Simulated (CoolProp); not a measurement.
Vapour-liquid equilibrium of R134a (1) + CF3OCH3 (HFE-143m) (2) at 594 kPa; x and y are mole fractions of (1).

Values from CoolProp's multi-fluid Helmholtz-energy mixture model, Tillner-Roth 1994 and Akasaka 2012; pair parameters Bell 2016.

| x | bubble temperature (K) | y at the bubble point | dew temperature at overall composition x (K) | liquid density (mol/L) |
|---|---|---|---|---|
| 0.05 | 298.9 | 0.059 | 299.0 | 10.93 |
| 0.125 | 298.4 | 0.144 | 298.5 | 11.01 |
| 0.2 | 297.9 | 0.225 | 298.0 | 11.08 |
| 0.275 | 297.4 | 0.304 | 297.6 | 11.16 |
| 0.35 | 297.0 | 0.381 | 297.1 | 11.24 |
| 0.425 | 296.6 | 0.456 | 296.7 | 11.32 |
| 0.5 | 296.2 | 0.530 | 296.4 | 11.40 |
| 0.575 | 295.9 | 0.602 | 296.0 | 11.48 |
| 0.65 | 295.6 | 0.673 | 295.7 | 11.57 |
| 0.725 | 295.3 | 0.744 | 295.4 | 11.65 |
| 0.8 | 295.0 | 0.814 | 295.1 | 11.73 |
| 0.875 | 294.8 | 0.884 | 294.8 | 11.82 |
| 0.95 | 294.5 | 0.954 | 294.5 | 11.91 |

No azeotrope shows between x = 0.05 and 0.95.

Pair parameters are fitted to limited data, so mixtures are less certain than the pure fluids.
